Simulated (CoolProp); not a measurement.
A single-stage vapour-compression cycle with the fluid: evaporating at 304.15 K (dew point), condensing at 341.15 K (bubble point), superheat 0 K, subcooling 5 K, compressor efficiency 0.65, no pressure losses. The same conditions are run with several fluids, on thermodynamics alone (safety and materials aside).

The numbers come from the reference Helmholtz-energy equation of state of each fluid (isohexane: Lemmon 2006; dimethyl ether: Wu 2011; R245fa: Akasaka 2015; CF3OCH3 (HFE-143m): Akasaka 2012; R11: Jacobsen 1992; R123: Younglove 1994) in CoolProp.

### Question
Rank isohexane, dimethyl ether, R245fa, CF3OCH3 (HFE-143m), R11, R123 by cooling COP, highest first.

### Answer
R11 (4.87), R123 (4.76), isohexane (4.73), R245fa (4.62), dimethyl ether (4.56), CF3OCH3 (HFE-143m) (4.24)

```tsv
fluid	pressure ratio	discharge temperature (K)	refrigerating effect (kJ/kg)	volumetric capacity (kJ/m³)
isohexane	3.59	341.2	268	337
dimethyl ether	2.48	359.2	309	4530
R245fa	3.13	345.2	144	1500
CF3OCH3 (HFE-143m)	2.51	348.9	122	3990
R11	2.98	359.6	150	1110
R123	3.15	349.4	135	974
```

The compression ends wet for: isohexane.
